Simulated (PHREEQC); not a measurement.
Part of a PHREEQC output (ion-association model, phreeqc.dat) (species under 1e-09 mol/kgw left out):

```
Initial solution 1.

-----------------------------Solution composition------------------------------

	Elements           Molality       Moles

	N(-3)             3.500e-02   3.500e-02
	S(6)              1.750e-02   1.750e-02

----------------------------Description of solution----------------------------

                                       pH  =   5.035      Charge balance
                                       pe  =   4.000
    Specific Conductance (µS/cm,  80°C)  = 9653
                        Density (g/cm³)  =   0.97313
                               Volume (L)  =   1.02998
                        Activity of water  =   0.999
                 Ionic strength (mol/kgw)  =   4.723e-02
                       Mass of water (kg)  =   1.000e+00
                 Total alkalinity (eq/kg)  =   3.190e-14
                       Temperature (°C)  =  80.00
                  Electrical balance (eq)  =  -4.749e-13
 Percent error, 100*(Cat-|An|)/(Cat+|An|)  =  -0.00
                               Iterations  =   7
                                  Total H  = 1.111524e+02
                                  Total O  = 5.557622e+01

----------------------------Distribution of species----------------------------

                                               Log       Log       Log    mole V
   Species          Molality    Activity  Molality  Activity     Gamma  cm³/mol

   H+              1.097e-05   9.235e-06    -4.960    -5.035    -0.075      0.00
   OH-             3.501e-08   2.789e-08    -7.456    -7.555    -0.099     -4.31
   H2O             5.551e+01   9.992e-01     1.744    -0.000     0.000     18.54
N(-3)         3.500e-02
   NH4+            3.235e-02   2.541e-02    -1.490    -1.595    -0.105     18.12
   NH4SO4-         2.607e-03   2.100e-03    -2.584    -2.678    -0.094     46.91
   NH3             4.023e-05   4.067e-05    -4.395    -4.391     0.005     24.35
S(6)          1.750e-02
   SO4-2           1.486e-02   6.415e-03    -1.828    -2.193    -0.365     16.15
   NH4SO4-         2.607e-03   2.100e-03    -2.584    -2.678    -0.094     46.91
   HSO4-           2.930e-05   2.360e-05    -4.533    -4.627    -0.094     41.56

------------------------------Saturation indices-------------------------------

  Phase               SI** log IAP   log K(353 K,   1 atm)

  H2(g)           -18.29    -21.42   -3.13  H2
  H2O(g)           -0.33     -0.00    0.33  H2O
  NH3(g)           -5.25     -4.39    0.86  NH3
  O2(g)           -31.45    -34.56   -3.11  O2

**For a gas, SI = log10(fugacity). Fugacity = pressure * phi / 1 atm.
  For ideal gases, phi = 1.
```

**Question.** What share of the N does its main species hold, and what mean charge does dissolved N carry?

**Answer.** NH4+ holds 92 % of the N; over all its species the charge per N is 0.85.

No solid was allowed to form. Species that the database lacks are ignored. At this temperature some constants are extrapolated from 25 °C, and those without enthalpy data are left unchanged. Rows of some solids may be left out of the saturation table. The pe isn't typed and stays at its default of 4, so the indices of metals, sulfur and redox gases mean little. The printed conductance leaves out ions that have no diffusion coefficient in the database. Solids whose constants lack an enthalpy keep their 25 °C log K in the table.
